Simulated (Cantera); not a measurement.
Source: NASA polynomial tables (part measured, part estimated), evaluated in Cantera. Values are per mole of reaction as written; species without (g) are pure solids or liquids, kept so even where they would boil at 1 bar.

Question: Between 300 and 550 K, where is each reaction favourable under standard conditions?
- 3 Ti + 4 N(g) + 12 HCl(g) = 4 NH3(g) + 3 TiCl4(g)
- 2 N(g) + 3 TiCl2 + 6 NH4Cl = 3 TiCl4 + 8 NH3(g)

Answer: 
- 3 Ti + 4 N(g) + 12 HCl(g) = 4 NH3(g) + 3 TiCl4(g): ΔG° is -2923 kJ at 300 K and -2639 kJ at 550 K; it stays negative (K > 1). ΔH° is -3270 kJ and ΔS° -1147 J/K at 550 K.
- 2 N(g) + 3 TiCl2 + 6 NH4Cl = 3 TiCl4 + 8 NH3(g): ΔG° is -640 kJ at 300 K and -917 kJ at 550 K; it stays negative (K > 1). ΔH° is -337 kJ and ΔS° 1055 J/K at 550 K.
